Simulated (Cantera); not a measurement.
Predominance diagram of Al at 850 K against the partial pressures of O₂ and N₂ (log10, bar). Source: NASA polynomial tables (part measured, part estimated), evaluated in Cantera. Candidates: Al(s), AlN(s), Al₂O₃(s). Only these pure phases compete in this equilibrium. 

```
log p(N₂) \ log p(O₂)
        columns: -52, -48.2, -44.4, -40.6, -36.9, -33.1, -29.3, -25.5, -21.7, -17.9, -14.1, -10.4, -6.6, -2.8, 1
      0  A A A A B B B B B B B B B B B
   -1.7  A A A A B B B B B B B B B B B
   -3.4  A A A B B B B B B B B B B B B
   -5.1  A A A B B B B B B B B B B B B
   -6.8  A A A B B B B B B B B B B B B
   -8.5  A A B B B B B B B B B B B B B
  -10.2  A A B B B B B B B B B B B B B
  -11.8  A A B B B B B B B B B B B B B
  -13.5  A A B B B B B B B B B B B B B
  -15.2  A B B B B B B B B B B B B B B
  -16.9  A B B B B B B B B B B B B B B
  -18.6  A B B B B B B B B B B B B B B
  -20.3  B B B B B B B B B B B B B B B
    -22  B B B B B B B B B B B B B B B
```

A: AlN(s); B: Al₂O₃(s).
